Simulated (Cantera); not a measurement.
A perfectly stirred reactor is fed with C2H6 : O2 : N2 = 0.029 : 0.021 : 1 (molar parts), equivalence ratio 4.8, at 750 Torr; it is held at 1125 K, and followed from long to short residence time.

Detailed kinetics in Cantera: GRI-Mech 3.0 (53 species, 325 reactions). GRI-Mech 3.0 stops at C3 and has no aromatics, soot or wall deposition, so with more carbon than oxygen in the feed, carbon stays in small species such as C2H2 where larger ones or solid carbon would form. The temperature is held fixed by assumption; the heat of reaction is taken as removed at once.

Task: Predict: x(C2H6) at τ = 8.20 s; x(O2) at τ = 8.20 s; x(O) at τ = 8.20 s; x(HO2) at τ = 8.20 s; x(C2H6) at τ = 30.0 ms; x(O2) at τ = 30.0 ms; x(O) at τ = 30.0 ms; x(HO2) at τ = 30.0 ms.

Result: 
| Quantity | Result |
|---|---|
| x(C2H6) at τ = 8.20 s | 0.000349 |
| x(O2) at τ = 8.20 s | 0.000317 |
| x(O) at τ = 8.20 s | 1.31e-9 |
| x(HO2) at τ = 8.20 s | 1.44e-7 |
| x(C2H6) at τ = 30.0 ms | 0.00647 |
| x(O2) at τ = 30.0 ms | 0.00583 |
| x(O) at τ = 30.0 ms | 7.63e-8 |
| x(HO2) at τ = 30.0 ms | 2.21e-5 |
